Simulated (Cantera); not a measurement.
**Adiabatic ignition**

An adiabatic, constant-volume homogeneous reactor starts with C2H4 : O2 : N2 = 1 : 3 : 11.3 (molar parts), equivalence ratio 1.0, at 975 K and 18.0 bar.

Cantera simulation using GRI-Mech 3.0 (53 species, 325 reactions); the numbers are that mechanism's predictions, not measurements. GRI-Mech 3.0 was tuned for natural gas; its chemistry of ethylene as a main component is partial and can be far from experiment. The pressure lies above the range GRI-Mech 3.0 was tuned for (to about 10 atm). Below about 1000 K GRI-Mech 3.0 lacks low-temperature oxidation paths. Above 3000 K some thermodynamic fits are extrapolated.

| t (s) | T (K) | P (bar) | x C2H4 | x O2 | x H2O | x H2 | x O | x OH |
|---|---|---|---|---|---|---|---|---|
| 7.00e-6 | 975 | 18.0 | 0.0654 | 0.196 | <1e-12 | 2.37e-12 | <1e-12 | <1e-12 |
| 1.49e-5 | 975 | 18.0 | 0.0654 | 0.196 | <1e-12 | 5.06e-12 | <1e-12 | <1e-12 |
| 3.18e-5 | 975 | 18.0 | 0.0654 | 0.196 | <1e-12 | 1.08e-11 | <1e-12 | <1e-12 |
| 6.79e-5 | 975 | 18.0 | 0.0654 | 0.196 | <1e-12 | 2.30e-11 | <1e-12 | <1e-12 |
| 0.000145 | 975 | 18.0 | 0.0654 | 0.196 | <1e-12 | 4.90e-11 | <1e-12 | <1e-12 |
| 0.000309 | 975 | 18.0 | 0.0654 | 0.196 | <1e-12 | 1.05e-10 | <1e-12 | <1e-12 |
| 0.000658 | 975 | 18.0 | 0.0654 | 0.196 | <1e-12 | 2.23e-10 | <1e-12 | <1e-12 |
| 0.00140 | 975 | 18.0 | 0.0654 | 0.196 | <1e-12 | 4.75e-10 | <1e-12 | <1e-12 |
| 0.00299 | 975 | 18.0 | 0.0654 | 0.196 | 2.16e-12 | 1.01e-9 | <1e-12 | <1e-12 |
| 0.00638 | 975 | 18.0 | 0.0654 | 0.196 | 6.41e-12 | 2.16e-9 | <1e-12 | <1e-12 |
| 0.0136 | 975 | 18.0 | 0.0654 | 0.196 | 2.42e-11 | 4.61e-9 | <1e-12 | <1e-12 |
| 0.0290 | 975 | 18.0 | 0.0654 | 0.196 | 2.07e-10 | 9.83e-9 | <1e-12 | <1e-12 |
| 0.0619 | 3090 | 58.9 | <1e-12 | 0.0144 | 0.112 | 0.00736 | 0.00240 | 0.0125 |
| 0.132 | 3090 | 58.9 | <1e-12 | 0.0144 | 0.112 | 0.00736 | 0.00240 | 0.0125 |
| 0.281 | 3090 | 58.9 | <1e-12 | 0.0144 | 0.112 | 0.00736 | 0.00240 | 0.0125 |
| 0.600 | 3090 | 58.9 | <1e-12 | 0.0144 | 0.112 | 0.00736 | 0.00240 | 0.0125 |
x: mole fraction; the columns are a selection and need not sum to one.

```json
{
  "time_of_steepest_temperature_rise": "53.8 ms",
  "temperature at 0.600 s": "3090 K",
  "equilibrium_temperature": "3090 K",
  "x(C2H4) at 0.600 s": "<1e-12 (gas-phase equilibrium <1e-12)",
  "x(O2) at 0.600 s": "0.0144 (gas-phase equilibrium 0.0144)",
  "x(H2O) at 0.600 s": "0.112 (gas-phase equilibrium 0.112)"
}
```
